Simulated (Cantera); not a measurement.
What does this Cantera script print?

```python
import numpy as np
import cantera as ct

gas_names = """
    F FO FO2 F2 F2O FS2F,fluorodisu O O2 O3 S SF SF2 SF3 SF4 SF5 SF6 SO SOF2 SO2 SO2F2 SO3 S2
    S2F2,thiothiony S2O S8
""".split()
cond_names = """
    S(cr1) S(cr2) S(L)
""".split()


# ... load() reads the species with a 1 bar reference pressure and builds the phases ...
atoms = {
    'SF6': {'S': 1, 'F': 6},
    'O2': {'O': 2},
}
top_T = {}  # K; cautious upper limits of use, not melting points


# ... equilibrate(T, P, feed) seeds the gas with the atoms and calls Mixture.equilibrate('TP', solver="vcs", rtol=1e-11, max_steps=5000) ...
results = []
feed = {'SF6': 1, 'O2': 2.7}  # mol
P = 140000  # Pa
for T in [2675, 2775, 2875, 2975, 3075, 3175, 3275, 3375]:
    mix = equilibrate(T, P, feed)
    results.append((T, P, feed, dict(zip(mix.species_names, mix.species_moles))))

top = {s: max(r[3][s] / sum(r[3][g] for g in gas_names) for r in results) for s in gas_names}
cols = sorted((s for s in top if top[s] > 0.001), key=lambda s: -top[s])[:6]
seen = [c for c in cond_names if any(r[3].get(c, 0) > 1e-12 for r in results)]
print("log10 of partial pressures in bar; condensed amounts in mol")
print(f"{'T/K':>10s}" + "".join(f"{s[:9]:>10s}" for s in cols + seen))
for T, P, feed, n in results:
    ng = sum(n[g] for g in gas_names)
    print(f"{T:10.4g}" + "".join(f"{np.log10(max(n[s] / ng * P / 1e5, 1e-99)):10.3f}" for s in cols)
          + "".join(f"{n.get(c, 0):10.4g}" for c in seen))
```

It prints:

```
log10 of partial pressures in bar; condensed amounts in mol
       T/K         F        O2         O       SO2        SO         S
      2675    -0.021    -0.571    -1.774    -0.818    -2.375    -4.563
      2775    -0.022    -0.579    -1.598    -0.824    -2.164    -4.152
      2875    -0.024    -0.589    -1.435    -0.836    -1.974    -3.775
      2975    -0.027    -0.601    -1.284    -0.855    -1.803    -3.427
      3075    -0.031    -0.617    -1.146    -0.883    -1.650    -3.108
      3175    -0.037    -0.637    -1.018    -0.920    -1.516    -2.815
      3275    -0.043    -0.661    -0.901    -0.970    -1.402    -2.548
      3375    -0.052    -0.692    -0.795    -1.034    -1.308    -2.306
```

Cantera equilibrium calculation (NASA polynomials, part measured and part estimated; ideal gas, pure solids and liquids). The tables' values for SOF2, SF3 are old estimates; treat these amounts as uncertain.
